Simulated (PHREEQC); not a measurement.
PHREEQC input (ion-association model, phreeqc.dat):

```
SOLUTION 1
  temp 20
  units mol/kgw
  pH 7 charge
  C(4) 0.0895
  Li 0.134
  Si 0.00025
  F 0.0015
  Na 0.0005
  K 0.0225
END
```

Output:

```
Initial solution 1.

-----------------------------Solution composition------------------------------

	Elements           Molality       Moles

	C(4)              8.950e-02   8.950e-02
	F                 1.500e-03   1.500e-03
	K                 2.250e-02   2.250e-02
	Li                1.340e-01   1.340e-01
	Na                5.000e-04   5.000e-04
	Si                2.500e-04   2.500e-04

----------------------------Description of solution----------------------------

                                       pH  =  10.422      Charge balance
                                       pe  =   4.000
    Specific Conductance (µS/cm,  20°C)  = 10700
                        Density (g/cm³)  =   1.00502
                               Volume (L)  =   1.00224
                        Activity of water  =   0.996
                 Ionic strength (mol/kgw)  =   2.223e-01
                       Mass of water (kg)  =   1.000e+00
                 Total alkalinity (eq/kg)  =   1.555e-01
                       Total CO2 (mol/kg)  =   8.950e-02
                       Temperature (°C)  =  20.00
                  Electrical balance (eq)  =  -3.931e-13
 Percent error, 100*(Cat-|An|)/(Cat+|An|)  =  -0.00
                               Iterations  =  10
                                  Total H  = 1.110374e+02
                                  Total O  = 5.577597e+01

----------------------------Distribution of species----------------------------

                                               Log       Log       Log    mole V
   Species          Molality    Activity  Molality  Activity     Gamma  cm³/mol

   OH-             2.572e-04   1.801e-04    -3.590    -3.745    -0.155     -3.69
   H+              4.763e-11   3.786e-11   -10.322   -10.422    -0.100      0.00
   H2O             5.551e+01   9.958e-01     1.744    -0.002     0.000     18.05
C(4)          8.950e-02
   CO3-2           6.543e-02   1.976e-02    -1.184    -1.704    -0.520     -3.99
   HCO3-           2.396e-02   1.776e-02    -1.621    -1.751    -0.130     25.22
   NaCO3-          1.102e-04   8.201e-05    -3.958    -4.086    -0.128     -0.13
   NaHCO3          2.813e-06   2.961e-06    -5.551    -5.529     0.022      1.80
   CO2             1.546e-06   1.627e-06    -5.811    -5.789     0.022     34.19
   (CO2)2          3.894e-14   4.098e-14   -13.410   -13.387     0.022     68.37
F             1.500e-03
   F-              1.500e-03   1.050e-03    -2.824    -2.979    -0.155     -0.99
   NaF             1.654e-07   1.741e-07    -6.781    -6.759     0.022      7.06
   HF              5.182e-11   5.454e-11   -10.285   -10.263     0.022     12.26
   HF2-            2.832e-13   2.108e-13   -12.548   -12.676    -0.128     22.21
   SiF6-2          1.057e-33   3.061e-34   -32.976   -33.514    -0.538     43.81
H(0)          2.028e-32
   H2              1.014e-32   1.067e-32   -31.994   -31.972     0.022     28.61
K             2.250e-02
   K+              2.250e-02   1.588e-02    -1.648    -1.799    -0.151      9.19
Li            1.340e-01
   Li+             1.340e-01   1.008e-01    -0.873    -0.997    -0.124     -0.88
Na            5.000e-04
   Na+             3.868e-04   2.881e-04    -3.412    -3.541    -0.128     -1.17
   NaCO3-          1.102e-04   8.201e-05    -3.958    -4.086    -0.128     -0.13
   NaHCO3          2.813e-06   2.961e-06    -5.551    -5.529     0.022      1.80
   NaF             1.654e-07   1.741e-07    -6.781    -6.759     0.022      7.06
   NaOH            4.928e-18   5.187e-18   -17.307   -17.285     0.022     (0)
O(0)          1.576e-30
   O2              7.878e-31   8.291e-31   -30.104   -30.081     0.022     29.98
Si            2.500e-04
   H3SiO4-         2.064e-04   1.470e-04    -3.685    -3.833    -0.147     28.23
   H4SiO4          4.293e-05   4.518e-05    -4.367    -4.345     0.022     52.53
   H2SiO4-2        6.255e-07   1.889e-07    -6.204    -6.724    -0.520     (0)
   SiF6-2          1.057e-33   3.061e-34   -32.976   -33.514    -0.538     43.81

------------------------------Saturation indices-------------------------------

  Phase               SI** log IAP   log K(293 K,   1 atm)

  Chalcedony       -0.73     -4.34   -3.61  SiO2
  CO2(g)           -4.38     -5.79   -1.41  CO2
  H2(g)           -28.88    -31.97   -3.09  H2
  H2O(g)           -1.64     -0.00    1.63  H2O
  O2(g)           -27.23    -30.08   -2.85  O2
  Quartz           -0.29     -4.34   -4.06  SiO2
  SiO2(a)          -1.59     -4.34   -2.75  SiO2

**For a gas, SI = log10(fugacity). Fugacity = pressure * phi / 1 atm.
  For ideal gases, phi = 1.
```

Precipitation was switched off in this run. Species that the database lacks are ignored. SiF6-2 is the database's only silicon fluoride. Rows of some solids may be left out of the saturation table. The pe isn't typed and stays at its default of 4, so the indices of metals, sulfur and redox gases mean little.
